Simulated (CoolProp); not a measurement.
A single-stage vapour-compression cycle with the fluid: evaporating at 319.15 K (dew point), condensing at 350.15 K (bubble point), superheat 2 K, subcooling 0 K, compressor efficiency 0.9, no pressure losses. The same conditions are run with several fluids, on thermodynamics alone (safety and materials aside).

Values from CoolProp's reference Helmholtz-energy equation of state of each fluid (isobutane: Bücker 2006; vinyl chloride: Thol 2022; isopentane: Lemmon 2006; R113: Marx 1992; n-heptane: Span 2003; tetrahydrofuran: Fiedler 2023).

```
fluid            cooling COP  pressure ratio  discharge temperature (K)  refrigerating effect (kJ/kg)  volumetric capacity (kJ/m³)
---------------  -----------  --------------  -------------------------  ----------------------------  ---------------------------
isobutane                ___            2.04                      350.1                           224                          ___
vinyl chloride           ___            2.06                      365.0                           253                         4720
isopentane              7.89            2.33                      350.1                           255                         1350
R113                    8.12            2.54                      350.2                           ___                          818
n-heptane                ___            3.23                      350.2                           281                          ___
tetrahydrofuran          ___            2.83                        ___                           375                          522
```

**Question.** Fill in the missing entries.

**Answer.** 
- isobutane, cooling COP: 7.36
- isobutane, volumetric capacity (kJ/m³): 3520
- vinyl chloride, cooling COP: 8.03
- R113, refrigerating effect (kJ/kg): 117
- n-heptane, cooling COP: 8.14
- n-heptane, volumetric capacity (kJ/m³): 171
- tetrahydrofuran, cooling COP: 8.54
- tetrahydrofuran, discharge temperature (K): 358.7

The compression ends wet for: isobutane; isopentane; R113; n-heptane.
